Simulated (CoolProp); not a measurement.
The fluid at 293.15 K and 0.845 MPa expands adiabatically to 0.0639 MPa with isentropic efficiency 0.8. The same conditions are run with several fluids, on thermodynamics alone (safety and materials aside).

Computed with CoolProp (reference Helmholtz-energy equation of state of each fluid (R410A: Lemmon 2003; CHF3 (R23): Penoncello 2003; CH3F (R41): Lemmon 2006; hydrogen sulfide: Lemmon 2006; CF4 (R14): Platzer 1990)). The equations of Platzer and Polt are older, rougher fits. Blends and air are pseudo-pure fits.

| fluid | work (kJ/kg) | final temperature (K) | final phase | final density (kg/m³) |
|---|---|---|---|---|
| R410A | 52.4 | [?] | [?] | 2.77 |
| CHF3 (R23) | 54.3 | 200.1 | gas | 2.75 |
| CH3F (R41) | 106 | [?] | two-phase, vapour fraction 0.984 | [?] |
| hydrogen sulfide | [?] | 204.2 | [?] | 1.39 |
| CF4 (R14) | [?] | 214.4 | gas | [?] |

Problem. Some entries are withheld; supply them.

Solution. 
- R410A, final temperature (K): 213.1
- R410A, final phase: two-phase, vapour fraction 0.979
- CH3F (R41), final temperature (K): 186.8
- CH3F (R41), final density (kg/m³): 1.47
- hydrogen sulfide, work (kJ/kg): 109
- hydrogen sulfide, final phase: two-phase, vapour fraction 0.938
- CF4 (R14), work (kJ/kg): 46.2
- CF4 (R14), final density (kg/m³): 3.18
